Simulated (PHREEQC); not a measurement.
A solution holds 0.0056 mol NH4HF2, 0.018 mol H2SiF6, 0.17 mol HBF4 and 0.011 mol HCl per kg of water, at 55 °C. Closed to the air; pH follows from the charge balance.

Model: ion-association model, wateq4f.dat, run in PHREEQC.

Problem. Give the saturation index SI = log(IAP/K) of SiO2(a) (SiO2), Chalcedony (SiO2), before anything precipitates. Which could form?

Solution. SiO2(a) -1.13; Chalcedony -0.38. All of them are undersaturated. (pH 0.79.)

Away from 25 °C the constants follow the database's enthalpies or fits; those with neither stay at their 25 °C values. SiF6-2 is the database's only silicon fluoride. Real BF4- forms and hydrolyses slowly; the run takes it at equilibrium.

A positive SI says that a solid can form, not how fast.
